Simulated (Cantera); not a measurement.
# Equilibrium for silicon oxide and oxynitride deposition: SiH4 + NO + H2

Input: 1 mol SiH4, a varied amount of NO, 22 mol H2, equilibrated at 610 Pa.

Cantera equilibrium calculation (NASA polynomials, part measured and part estimated; ideal gas, pure solids and liquids). Candidate condensed phases: H2O, Si, SiO2, Si2N2O, Si3N4; 35 gas species. Mutual solubility and eutectic melting of coexisting phases are not modelled. The tables hold silica as quartz up to 1696 K and as liquid above; real silica turns to tridymite and cristobalite and melts near 1996 K. Equilibrium is a limit: real reactors are often held back by kinetics, nucleation or transport.

Stable condensed phases:

```
T in K \ n(NO) in mol
         0.54  0.9  1.2  1.6  1.9  2.3  2.6    3  3.3  3.7    4  4.4
   2098     A    A    A    A    A    A    A    A    A    A    A    A
   1998     B    A    A    A    A    A    A    A    A    A    A    A
   1898     B    B    A    A    A    A    C    C    C    C    C    C
   1798     B    B    A    C    C    C    C    C    C    C    C    C
   1698     B    B    C    C    C    C    C    C    C    C    C    C
   1598     D    E    C    C    C    C    C    C    C    C    C    C
   1498     D    F    F    F    C    C    C    C    C    C    C    C
   1398     D    F    F    F    F    C    C    C    C    C    C    C
   1298     G    F    F    F    F    C    C    C    C    C    C    C
   1198     G    F    F    F    F    C    C    C    C    C    C    C
   1098     G    F    F    F    F    C    C    C    C    C    C    C
    998     G    F    F    F    F    C    C    C    C    C    C    C
    898     G    F    F    F    F    C    C    C    C    C    C    C
```

A: gas only; B: Si; C: SiO2; D: Si + Si2N2O; E: Si2N2O; F: SiO2 + Si2N2O; G: Si + SiO2 + Si2N2O.
